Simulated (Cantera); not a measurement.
A Cantera script and what it prints.

```python
import numpy as np
import cantera as ct

gas_names = """
    C CCL CCL2 CCL3 CCL4 CH CHCL CHCL3 CH2 CH2CL2 CH3 CH3CL CH4 C2 C2CL2 C2CL4 C2CL6 C2H C2HCL
    C2H2,acetylene C2H2,vinylidene C2H3,vinyl C2H4 C2H5 C2H6 C3 C3H3,propargyl C3H4,allene C3H4,propyne
    C3H4,cyclo- C3H5,allyl C3H6,propylene C3H6,cyclo- C3H7,n-propyl C3H7,i-propyl C3H8 C4 C4H2
    C4H4,1,3-cyclo- C4H6,butadiene C4H6,2-butyne C4H6,cyclo- C4H8,1-butene C4H8,cis2-buten
    C4H8,tr2-butene C4H8,isobutene C4H8,cyclo- C4H9,n-butyl C4H9,i-butyl C4H9,s-butyl C4H9,t-butyl
    C4H10,isobutane C4H10,n-butane C5 C5H6,1,3cyclo- C5H8,cyclo- C5H10,1-pentene C5H10,cyclo-
    C5H11,pentyl C5H11,t-pentyl C5H12,n-pentane C5H12,i-pentane CH3C(CH3)2CH3 C6H2 C6H5,phenyl C6H6
    C6H10,cyclo- C6H12,1-hexene C6H12,cyclo- C6H13,n-hexyl C7H7,benzyl C7H8 C7H14,1-heptene
    C7H15,n-heptyl C7H16,n-heptane C8H8,styrene C8H10,ethylbenz C8H16,1-octene C8H17,n-octyl
    C8H18,isooctane C8H18,n-octane C9H19,n-nonyl C10H8,naphthale C10H21,n-decyl C12H9,o-bipheny
    C12H10,bipheny CL CL2 H HCL H2 Ti TiCL TiCL2 TiCL3 TiCL4
""".split()
cond_names = """
    C(gr) C6H6(L) C7H8(L) C8H18(L),n-octa Ti(a) Ti(b) Ti(L) TiC(s) TiC(L) TiCL2(s) TiCL3(s) TiCL4(L)
""".split()


def load(file, names, dense=False):
    # The tables refer to 1 bar. Condensed volumes are neglected.
    table = {s.name: s for s in ct.Species.list_from_file(file)}
    out = []
    for n in names:
        d = dict(table[n].input_data)
        d["thermo"] = dict(d["thermo"], **{"reference-pressure": 1e5})
        if dense:
            d["equation-of-state"] = {"model": "constant-volume", "density": "1e6 g/cm^3"}
        out.append(ct.Species.from_dict(d))
    return out


gas = ct.Solution(thermo="ideal-gas", species=load("nasa_gas.yaml", gas_names))
cond = {s.name: ct.Solution(thermo="fixed-stoichiometry", species=[s], name=s.name)
        for s in load("nasa_condensed.yaml", cond_names, dense=True)}
atoms = {
    'TiCl4': {'Ti': 1, 'CL': 4},
    'CH4': {'C': 1, 'H': 4},
}
top_T = {'C(gr)': 4500, 'TiCL2(s)': 1300, 'TiCL3(s)': 1000}  # K; cautious upper limits of use, not melting points


def equilibrate(T, P, feed):
    n = {}
    for name, mol in feed.items():
        for a, k in atoms[name].items():
            n[a] = n.get(a, 0.0) + k * mol
    gas.TPX = T, P, n
    mass = sum(n.values()) * gas.mean_molecular_weight
    gas.equilibrate("TP")
    valid = [c for c in cond.values() if c.min_temp <= T <= top_T.get(c.name, c.max_temp)]
    mix = ct.Mixture([(gas, mass / gas.mean_molecular_weight)] + [(c, 0.0) for c in valid])
    mix.T, mix.P = T, P
    mix.equilibrate("TP", solver="vcs", rtol=1e-11, max_steps=5000)
    return mix


results = []
feed = {'TiCl4': 1, 'CH4': 1.2}  # mol
T = 1450  # K
P = 133.322  # Pa
mix = equilibrate(T, P, feed)
results.append((T, P, feed, dict(zip(mix.species_names, mix.species_moles))))
x = sorted(zip(gas.X, gas.species_names), reverse=True)
print(f"T = {T:g} K  P = {P:g} Pa  gas = {mix.phase_moles(0):.4g} mol")
print("   x: " + "  ".join(f"{s} {v:.3e}" for v, s in x if v > 1e-05))
print("   condensed (mol): " + ("  ".join(f"{mix.phase(i).name} {mix.phase_moles(i):.4g}"
      for i in range(1, mix.n_phases) if mix.phase_moles(i) > 1e-12) or "none"))
```

Output:

```
T = 1450 K  P = 133.322 Pa  gas = 4.218 mol
   x: HCL 7.162e-01  H2 2.108e-01  TiCL3 5.771e-02  TiCL4 1.448e-02  TiCL2 3.614e-04  CL 3.290e-04  H 1.189e-04
   condensed (mol): C(gr) 0.506  TiC(s) 0.694
```

Equilibrium computed with Cantera from the NASA thermochemical tables; the gas is ideal and each condensed phase is pure. The tables' values for TiCl2 are old estimates; treat these amounts as uncertain. TiC: taken at fixed stoichiometry.
